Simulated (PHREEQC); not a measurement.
PHREEQC input (ion-association model, phreeqc.dat):

```
SOLUTION 1
  temp 15
  pressure 300
  units mol/kgw
  pH 7 charge
  S(6) 0.0467
  Fe(2) 0.032
  Mg 0.0037
END
```

Output:

```
Initial solution 1.

-----------------------------Solution composition------------------------------

	Elements           Molality       Moles

	Fe(2)             3.200e-02   3.200e-02
	Mg                3.700e-03   3.700e-03
	S(6)              4.670e-02   4.670e-02

----------------------------Description of solution----------------------------

                                       pH  =   1.971      Charge balance
                                       pe  =   4.000
    Specific Conductance (µS/cm,  15°C)  = 7176
                        Density (g/cm³)  =   1.01887
                               Volume (L)  =   0.98775
                        Activity of water  =   0.999
                 Ionic strength (mol/kgw)  =   1.177e-01
                       Mass of water (kg)  =   1.000e+00
                 Total alkalinity (eq/kg)  =  -2.200e-02
                       Temperature (°C)  =  15.00
                           Pressure (atm)  = 300.00
                  Electrical balance (eq)  =   3.613e-12
 Percent error, 100*(Cat-|An|)/(Cat+|An|)  =   0.00
                               Iterations  =   9
                                  Total H  = 1.110344e+02
                                  Total O  = 5.569302e+01

----------------------------Distribution of species----------------------------

                                               Log       Log       Log    mole V
   Species          Molality    Activity  Molality  Activity     Gamma  cm³/mol

   H+              1.299e-02   1.070e-02    -1.886    -1.971    -0.084      0.00
   OH-             7.232e-13   5.462e-13   -12.141   -12.263    -0.122     -2.35
   H2O             5.551e+01   9.986e-01     1.744    -0.001     0.000     17.79
Fe(2)         3.200e-02
   Fe+2            2.284e-02   8.969e-03    -1.641    -2.047    -0.406    -19.89
   FeSO4           8.072e-03   8.294e-03    -2.093    -2.081     0.012     31.17
   FeHSO4+         1.090e-03   8.480e-04    -2.963    -3.072    -0.109     (0)
   FeOH+           1.529e-10   1.190e-10    -9.816    -9.924    -0.109     (0)
   Fe(OH)2         4.685e-20   4.814e-20   -19.329   -19.318     0.012     (0)
   Fe(OH)3-        2.426e-28   1.888e-28   -27.615   -27.724    -0.109     (0)
H(0)          1.219e-15
   H2              6.097e-16   6.264e-16   -15.215   -15.203     0.012     28.49
Mg            3.700e-03
   Mg+2            2.292e-03   9.200e-04    -2.640    -3.036    -0.396    -18.50
   MgSO4           1.408e-03   1.446e-03    -2.851    -2.840     0.012      6.32
   MgOH+           1.522e-13   1.214e-13   -12.818   -12.916    -0.098     (0)
O(0)          0.000e+00
   O2              0.000e+00   0.000e+00   -65.604   -65.592     0.012     29.23
S(6)          4.670e-02
   SO4-2           2.821e-02   1.025e-02    -1.550    -1.989    -0.440     12.36
   FeSO4           8.072e-03   8.294e-03    -2.093    -2.081     0.012     31.17
   HSO4-           7.916e-03   6.160e-03    -2.102    -2.210    -0.109     39.21
   MgSO4           1.408e-03   1.446e-03    -2.851    -2.840     0.012      6.32
   FeHSO4+         1.090e-03   8.480e-04    -2.963    -3.072    -0.109     (0)

------------------------------Saturation indices-------------------------------

  Phase               SI** log IAP   log K(288 K, 300 atm)

  H2(g)           -11.97    -15.20   -3.23  H2
  H2O(g)           -1.67     -0.00    1.67  H2O
  Melanterite      -1.06     -4.04   -2.98  FeSO4:7H2O
  O2(g)           -62.62    -65.59   -2.97  O2

**For a gas, SI = log10(fugacity). Fugacity = pressure * phi / 1 atm.
  For ideal gases, phi = 1.
```

This is a speciation only: nothing precipitates in the calculation. Under pressure, the constants of complexes without a molar volume in the database are unreliable. Rows of some solids may be left out of the saturation table. The pe isn't typed and stays at its default of 4, so the indices of metals, sulfur and redox gases mean little. Solids whose constants lack an enthalpy keep their 25 °C log K in the table. Solids without a molar volume get a wrong pressure term in the table.
